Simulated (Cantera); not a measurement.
Feed: 1 mol SiC, 0.01 mol H₂O, a varied amount of H₂, held at 133 Pa.

Cantera equilibrium calculation (NASA polynomials, part measured and part estimated; ideal gas, pure solids and liquids). Candidate condensed phases: C, C₆H₆, C₇H₈, C₈H₁₈, H₂O, Si, SiC, SiO₂; 123 gas species. Mutual solubility and eutectic melting of coexisting phases are not modelled. The tables hold silica as quartz up to 1696 K and as liquid above; real silica turns to tridymite and cristobalite and melts near 1996 K. Rates play no part.

**Question.** What condenses at these points (T in K, n(H₂) in mol): (1548, 10); (1323, 1.2); (1173, 140); (1323, 17); (1398, 17)?

**Answer.** 
```
T (K)  n(H₂) in mol  condensed phases  Si condensed (%)
-----  ------------  ----------------  ----------------
1548             10               SiC              99.5
1323            1.2        SiC + SiO₂              99.6
1173            140               SiC              99.5
1323             17               SiC              99.5
1398             17               SiC              99.5
```
